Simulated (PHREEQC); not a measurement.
PHREEQC input (ion-association model, wateq4f.dat):

```
SOLUTION 1
  temp 25
  units mmol/kgw
  pH 7 charge
  N(5) 1.3
  S(6) 0.19
  K 0.38
  C(4) 1.3
END
```

Output (species under 1e-10 mol/kgw left out):

```
Initial solution 1.

-----------------------------Solution composition------------------------------

	Elements           Molality       Moles

	C(4)              1.300e-03   1.300e-03
	K                 3.800e-04   3.800e-04
	N(5)              1.300e-03   1.300e-03
	S(6)              1.900e-04   1.900e-04

----------------------------Description of solution----------------------------

                                       pH  =   2.911      Charge balance
                                       pe  =   4.000
                        Activity of water  =   1.000
                 Ionic strength (mol/kgw)  =   1.834e-03
                       Mass of water (kg)  =   1.000e+00
                 Total alkalinity (eq/kg)  =  -1.300e-03
                       Total CO2 (mol/kg)  =   1.300e-03
                       Temperature (°C)  =  25.00
                  Electrical balance (eq)  =  -2.982e-18
 Percent error, 100*(Cat-|An|)/(Cat+|An|)  =  -0.00
                               Iterations  =   8
                                  Total H  = 1.110137e+02
                                  Total O  = 5.551348e+01

----------------------------Distribution of species----------------------------

                                               Log       Log       Log    mole V
   Species          Molality    Activity  Molality  Activity     Gamma  cm³/mol

   H+              1.283e-03   1.227e-03    -2.892    -2.911    -0.019      0.00
   H2O             5.551e+01   9.999e-01     1.744    -0.000     0.000     18.07
C(4)          1.300e-03
   CO2             1.300e-03   1.300e-03    -2.886    -2.886     0.000     (0)
   HCO3-           4.939e-07   4.713e-07    -6.306    -6.327    -0.020     (0)
K             3.800e-04
   K+              3.796e-04   3.619e-04    -3.421    -3.441    -0.021     (0)
   KSO4-           3.793e-07   3.620e-07    -6.421    -6.441    -0.020     (0)
N(5)          1.300e-03
   NO3-            1.300e-03   1.239e-03    -2.886    -2.907    -0.021     (0)
S(6)          1.900e-04
   SO4-2           1.718e-04   1.424e-04    -3.765    -3.847    -0.082     (0)
   HSO4-           1.780e-05   1.698e-05    -4.750    -4.770    -0.021     (0)
   KSO4-           3.793e-07   3.620e-07    -6.421    -6.441    -0.020     (0)

------------------------------Saturation indices-------------------------------

  Phase               SI** log IAP   log K(298 K,   1 atm)

  CO2(g)           -1.42     -2.89   -1.47  CO2
  H2(g)           -13.82    -16.97   -3.15  H2
  H2O(g)           -1.51     -0.00    1.51  H2O
  O2(g)           -55.54    -58.44   -2.89  O2

**For a gas, SI = log10(fugacity). Fugacity = pressure * phi / 1 atm.
  For ideal gases, phi = 1.
```

No solid was allowed to form. Complexes and solids missing from the database can't appear. Rows of some solids may be left out of the saturation table. The pe isn't typed and stays at its default of 4, so the indices of metals, sulfur and redox gases mean little.
